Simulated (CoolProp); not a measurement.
A simple Rankine cycle with 1-butene: condensing at 307.15 K, boiler at 1.93 MPa, turbine inlet 379.4 K, turbine efficiency 0.6, pump efficiency 0.7, no recuperator. Each further row changes one setting.

Values from CoolProp's reference Helmholtz-energy equation of state, Lemmon 2005. It is a short technical equation, of lower accuracy than the large ones.

```csv
case,thermal efficiency (%),net work (kJ/kg),heat in (kJ/kg),turbine exit temperature (K),volume ratio over the turbine
as stated,8.6,36.5,426,329.8,5.77
turbine inlet 399.4 K,8.7,41.2,475,354.5,5.46
condensing temperature 299.15 K,9.5,42.2,445,324.7,7.28
boiler pressure 1.35 MPa,7.1,32.1,451,346.1,3.67
turbine efficiency 0.5,7.0,29.7,426,333.6,5.85
```
